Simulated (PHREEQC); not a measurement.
Part of a PHREEQC output (ion-association model, phreeqc.dat) (species under 1e-09 mol/kgw left out):

```
Initial solution 1.

-----------------------------Solution composition------------------------------

	Elements           Molality       Moles

	B                 3.280e-06   3.280e-06
	Cl                1.900e-05   1.900e-05
	K                 3.390e-04   3.390e-04
	Na                1.640e-06   1.640e-06
	P                 3.200e-04   3.200e-04

----------------------------Description of solution----------------------------

                                       pH  =   5.430      Charge balance
                                       pe  =   4.000
    Specific Conductance (µS/cm,  25°C)  = 37
                        Density (g/cm³)  =   0.99707
                               Volume (L)  =   1.00298
                        Activity of water  =   1.000
                 Ionic strength (mol/kgw)  =   3.500e-04
                       Mass of water (kg)  =   1.000e+00
                 Total alkalinity (eq/kg)  =   1.640e-06
                       Temperature (°C)  =  25.00
                  Electrical balance (eq)  =   8.208e-14
 Percent error, 100*(Cat-|An|)/(Cat+|An|)  =   0.00
                               Iterations  =   7
                                  Total H  = 1.110131e+02
                                  Total O  = 5.550751e+01

----------------------------Distribution of species----------------------------

                                               Log       Log       Log    mole V
   Species          Molality    Activity  Molality  Activity     Gamma  cm³/mol

   H+              3.795e-06   3.717e-06    -5.421    -5.430    -0.009      0.00
   OH-             2.783e-09   2.723e-09    -8.556    -8.565    -0.009     -4.12
   H2O             5.551e+01   1.000e+00     1.744    -0.000     0.000     18.07
B             3.280e-06
   H3BO3           3.279e-06   3.280e-06    -5.484    -5.484     0.000     39.23
Cl            1.900e-05
   Cl-             1.900e-05   1.860e-05    -4.721    -4.731    -0.009     18.06
K             3.390e-04
   K+              3.390e-04   3.318e-04    -3.470    -3.479    -0.009      9.00
   KHPO4-          3.396e-09   3.325e-09    -8.469    -8.478    -0.009     38.10
Na            1.640e-06
   Na+             1.640e-06   1.605e-06    -5.785    -5.794    -0.009     -1.50
P             3.200e-04
   H2PO4-          3.142e-04   3.076e-04    -3.503    -3.512    -0.009     33.19
   HPO4-2          5.596e-06   5.139e-06    -5.252    -5.289    -0.037      6.66
   H3PO4           1.683e-07   1.683e-07    -6.774    -6.774     0.000     47.41
   KHPO4-          3.396e-09   3.325e-09    -8.469    -8.478    -0.009     38.10

------------------------------Saturation indices-------------------------------

  Phase               SI** log IAP   log K(298 K,   1 atm)

  H2(g)           -18.91    -22.01   -3.10  H2
  H2O(g)           -1.50     -0.00    1.50  H2O
  Halite          -12.10    -10.53    1.57  NaCl
  O2(g)           -45.47    -48.36   -2.89  O2
  Sylvite          -9.11     -8.21    0.90  KCl

**For a gas, SI = log10(fugacity). Fugacity = pressure * phi / 1 atm.
  For ideal gases, phi = 1.
```

### Question
What share of the P does its main species hold, and what mean charge does dissolved P carry?

### Answer
H2PO4- holds 98 % of the P; over all its species the charge per P is -1.02.

This is a speciation only: nothing precipitates in the calculation. Rows of some solids may be left out of the saturation table. The pe isn't typed and stays at its default of 4, so the indices of metals, sulfur and redox gases mean little.
